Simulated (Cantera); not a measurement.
Input (Python, Cantera) and output of one run.

```python
import numpy as np
import cantera as ct

gas_names = """
    FeCL3 FeCL2 CL2 Fe2CL6 CCL4
""".split()
cond_names = """
    FeCL2(s) FeCL2(L) C(gr) Fe(a) Fe(c) Fe(d) Fe(L) FeCL3(s) FeCL3(L)
""".split()


# ... load() reads the species with a 1 bar reference pressure and builds the phases ...
species = {s.name: s for s in load("nasa_gas.yaml", gas_names) + load("nasa_condensed.yaml", cond_names)}
# Each term lists the table entries of one substance; the one whose range holds T is used.
reactions = {
    '2 FeCl3(g) = 2 FeCl2(g) + Cl2(g)':
        [(-2, ['FeCL3']), (2, ['FeCL2']), (1, ['CL2'])],
    'Cl2(g) + 2 FeCl2 = 2 FeCl3(g)':
        [(-1, ['CL2']), (-2, ['FeCL2(s)', 'FeCL2(L)']), (2, ['FeCL3'])],
    '2 Fe2Cl6(g) + 3 C = 3 CCl4(g) + 4 Fe':
        [(-2, ['Fe2CL6']), (-3, ['C(gr)']), (3, ['CCL4']), (4, ['Fe(a)', 'Fe(c)', 'Fe(d)', 'Fe(L)'])],
    'Fe2Cl6(g) = 2 FeCl3':
        [(-1, ['Fe2CL6']), (2, ['FeCL3(s)', 'FeCL3(L)'])],
}


def pick(names, T):
    return next(species[n] for n in names if species[n].thermo.min_temp <= T <= species[n].thermo.max_temp)


results = []
for label, terms in reactions.items():
    print(label)
    print("     T/K   dH/kJ  dS/(J/K)   dG/kJ   log10 K")
    for T in [373, 398, 423, 448, 473, 498, 523, 548]:
        used = [(nu, pick(names, T)) for nu, names in terms]
        dH = sum(nu * s.thermo.h(T) for nu, s in used) / 1e6
        dS = sum(nu * s.thermo.s(T) for nu, s in used) / 1e3
        dG = dH - T * dS / 1e3
        logK = -dG * 1e6 / (ct.gas_constant * T * np.log(10))
        results.append((label, T, dH, dS, dG, logK, [s.name for _, s in used]))
        print(f"{T:8g} {dH:8.1f} {dS:8.1f} {dG:8.1f} {logK:8.2f}")
```

Result:

```
2 FeCl3(g) = 2 FeCl2(g) + Cl2(g)
     T/K   dH/kJ  dS/(J/K)   dG/kJ   log10 K
     373    223.8    131.9    174.6   -24.45
     398    223.6    131.5    171.3   -22.48
     423    223.5    131.1    168.0   -20.75
     448    223.4    130.8    164.8   -19.21
     473    223.2    130.5    161.5   -17.83
     498    223.1    130.3    158.2   -16.60
     523    223.0    130.0    155.0   -15.48
     548    222.8    129.8    151.7   -14.46
Cl2(g) + 2 FeCl2 = 2 FeCl3(g)
     T/K   dH/kJ  dS/(J/K)   dG/kJ   log10 K
     373    175.0    222.1     92.1   -12.90
     398    174.1    219.9     86.6   -11.37
     423    173.2    217.7     81.1   -10.02
     448    172.3    215.7     75.7    -8.83
     473    171.4    213.7     70.4    -7.77
     498    170.5    211.8     65.0    -6.82
     523    169.6    210.0     59.8    -5.97
     548    168.6    208.2     54.5    -5.20
2 Fe2Cl6(g) + 3 C = 3 CCl4(g) + 4 Fe
     T/K   dH/kJ  dS/(J/K)   dG/kJ   log10 K
     373   1020.2    -55.2   1040.8  -145.74
     398   1020.0    -55.7   1042.1  -136.77
     423   1019.8    -56.0   1043.5  -128.86
     448   1019.8    -56.1   1044.9  -121.83
     473   1019.8    -56.0   1046.3  -115.55
     498   1020.0    -55.7   1047.7  -109.89
     523   1020.2    -55.3   1049.1  -104.78
     548   1020.5    -54.8   1050.5  -100.13
Fe2Cl6(g) = 2 FeCl3
     T/K   dH/kJ  dS/(J/K)   dG/kJ   log10 K
     373   -142.6   -246.9    -50.5     7.08
     398   -141.8   -244.8    -44.4     5.82
     423   -140.9   -242.6    -38.3     4.73
     448   -139.8   -240.0    -32.3     3.76
     473   -138.5   -237.3    -26.3     2.90
     498   -137.1   -234.4    -20.4     2.14
     523   -135.6   -231.4    -14.6     1.46
     548   -134.0   -228.3     -8.8     0.84
```

Standard-state values (1 bar) from the NASA 1993 polynomials, evaluated with Cantera. Condensed species are held in their standard states even where they would react or evaporate.
